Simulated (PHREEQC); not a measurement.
Part of a PHREEQC output (ion-association model, phreeqc.dat) (species under 1e-09 mol/kgw left out):

```
Initial solution 1.

-----------------------------Solution composition------------------------------

	Elements           Molality       Moles

	Cl                6.330e-01   6.330e-01
	Fe(2)             2.800e-01   2.800e-01
	Na                7.200e-03   7.200e-03
	S(-2)             3.600e-03   3.600e-03

----------------------------Description of solution----------------------------

                                       pH  =   1.305      Charge balance
                                       pe  =   4.000
    Specific Conductance (µS/cm,  10°C)  = 38752
                        Density (g/cm³)  =   1.03231
                               Volume (L)  =   1.00593
                        Activity of water  =   0.984
                 Ionic strength (mol/kgw)  =   8.408e-01
                       Mass of water (kg)  =   1.000e+00
                 Total alkalinity (eq/kg)  =  -6.580e-02
                       Temperature (°C)  =  10.00
                  Electrical balance (eq)  =   1.757e-10
 Percent error, 100*(Cat-|An|)/(Cat+|An|)  =   0.00
                               Iterations  =   9
                                  Total H  = 1.110854e+02
                                  Total O  = 5.550622e+01

----------------------------Distribution of species----------------------------

                                               Log       Log       Log    mole V
   Species          Molality    Activity  Molality  Activity     Gamma  cm³/mol

   H+              6.580e-02   4.949e-02    -1.182    -1.305    -0.124      0.00
   H2O             5.551e+01   9.838e-01     1.744    -0.007     0.000     18.02
Cl            6.330e-01
   Cl-             5.969e-01   3.726e-01    -0.224    -0.429    -0.205     18.13
   FeCl+           3.611e-02   2.786e-02    -1.442    -1.555    -0.113     (0)
Fe(2)         2.800e-01
   Fe+2            2.439e-01   5.417e-02    -0.613    -1.266    -0.653    -21.77
   FeCl+           3.611e-02   2.786e-02    -1.442    -1.555    -0.113     (0)
   Fe(HS)2         1.440e-09   1.748e-09    -8.842    -8.757     0.084     (0)
Na            7.200e-03
   Na+             7.200e-03   5.256e-03    -2.143    -2.279    -0.137     -1.23
S(-2)         3.600e-03
   H2S             3.600e-03   4.369e-03    -2.444    -2.360     0.084     37.09
   HS-             1.006e-08   6.018e-09    -7.998    -8.221    -0.223     20.34
   Fe(HS)2         1.440e-09   1.748e-09    -8.842    -8.757     0.084     (0)

------------------------------Saturation indices-------------------------------

  Phase               SI** log IAP   log K(283 K,   1 atm)

  FeS(ppt)         -4.27     -8.18   -3.92  FeS
  H2(g)           -10.64    -13.69   -3.05  H2
  H2O(g)           -1.92     -0.01    1.91  H2O
  H2S(g)           -1.49     -9.53   -8.03  H2S
  Halite           -4.27     -2.71    1.56  NaCl
  Mackinawite      -3.53     -8.18   -4.65  FeS
  O2(g)           -67.34    -70.11   -2.77  O2
  Pyrite           11.82     -7.10  -18.92  FeS2
  Sulfur            3.00      8.25    5.25  S

**For a gas, SI = log10(fugacity). Fugacity = pressure * phi / 1 atm.
  For ideal gases, phi = 1.
```

**Question.** What share of the Cl does its main species hold, and what mean charge does dissolved Cl carry?

**Answer.** Cl- holds 94 % of the Cl; over all its species the charge per Cl is -0.89.

No solid was allowed to form. The ionic strength is past about 0.7 mol/kgw, beyond the range of this activity model, so the values are rough. Species that the database lacks are ignored. Constants without temperature data keep their 25 °C values here. Rows of some solids may be left out of the saturation table. The pe isn't typed and stays at its default of 4, so the indices of metals, sulfur and redox gases mean little. The printed conductance leaves out ions that have no diffusion coefficient in the database. Solids whose constants lack an enthalpy keep their 25 °C log K in the table.
